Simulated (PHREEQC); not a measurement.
PHREEQC input (ion-association model, phreeqc.dat):

```
SOLUTION 1
  temp 25
  units mmol/kgw
  pH 7 charge
END
USE solution 1
INCREMENTAL_REACTIONS true
KINETICS 1
  Quartz
    -formula SiO2
    -m0 2.2
    -parms 13 1
  -steps 1.25e+07 1.25e+07 1.25e+07 1.25e+07 1.25e+07 1.25e+07 1.25e+07 1.25e+07 1.25e+07 1.25e+07 1.25e+07 1.25e+07 1.25e+07 1.25e+07 1.25e+07 1.25e+07
  -cvode true
EQUILIBRIUM_PHASES 1
  O2(g) -0.68 10
SELECTED_OUTPUT 1
  -reset false
  -pH true
  -pe true
  -ionic_strength true
  -water true
  -kinetic_reactants Quartz
  -totals Si
  -molalities H+ H4SiO4 OH- O2 H3SiO4- H2SiO4-2
  -saturation_indices Quartz
PRINT
  -reset false
END
```

Selected output (columns that matter, 9 of 16 rows; time (s) added in front):

```
time (s)	pH	mu	Si	m_H+	m_H4SiO4	m_OH-	si_Quartz	k_Quartz	dk_Quartz
1.25e+07	6.9763	1.0566e-07	7.0168e-06	1.0566e-07	7.007e-06	9.587e-08	-1.1741	2.2	-7.0168e-06
3.75e+07	6.9427	1.1414e-07	1.9671e-05	1.1414e-07	1.9645e-05	8.8745e-08	-0.7263	2.2	-6.1075e-06
6.25e+07	6.9172	1.2105e-07	3.0686e-05	1.2105e-07	3.0648e-05	8.3684e-08	-0.5332	2.2	-5.3164e-06
8.75e+07	6.8972	1.2675e-07	4.0273e-05	1.2675e-07	4.0226e-05	7.9919e-08	-0.4151	2.2	-4.6272e-06
1.125e+08	6.8812	1.3152e-07	4.8617e-05	1.3152e-07	4.8563e-05	7.7025e-08	-0.3333	2.2	-4.0275e-06
1.25e+08	6.8744	1.3361e-07	5.2375e-05	1.3361e-07	5.2317e-05	7.5821e-08	-0.3009	2.1999	-3.7574e-06
1.5e+08	6.8625	1.373e-07	5.915e-05	1.373e-07	5.9087e-05	7.3784e-08	-0.2481	2.1999	-3.2704e-06
1.75e+08	6.8527	1.4043e-07	6.5048e-05	1.4043e-07	6.498e-05	7.214e-08	-0.2068	2.1999	-2.8464e-06
2e+08	6.8446	1.431e-07	7.0181e-05	1.431e-07	7.0109e-05	7.0794e-08	-0.1738	2.1999	-2.4774e-06
```
